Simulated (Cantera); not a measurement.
Input: 1 mol TiO₂, 1.3 mol CH₄, 4.6 mol N₂, at 2.25 Torr.

These are equilibrium values from Cantera (NASA tables, ideal gas, pure condensed phases), not measurements of a reactor. Candidate condensed phases: C, C₆H₆, C₇H₈, C₈H₁₈, H₂O, Ti, TiC, TiN, TiO, TiO₂, Ti₂O₃, Ti₃O₅, Ti₄O₇; 139 gas species. Mutual solubility and eutectic melting of coexisting phases are not modelled. TiN: taken at fixed stoichiometry. The numbers say what is thermodynamically allowed, not how fast it happens.

Problem. At 1648 K, list the 5 most abundant gas species with their mole fractions, and the condensed phases.

Solution. N₂ 0.526, H₂ 0.315, CO 0.158, H 0.000913, H₂O 9.72e-5. Condensed: TiN(s) + Ti₂O₃(s).
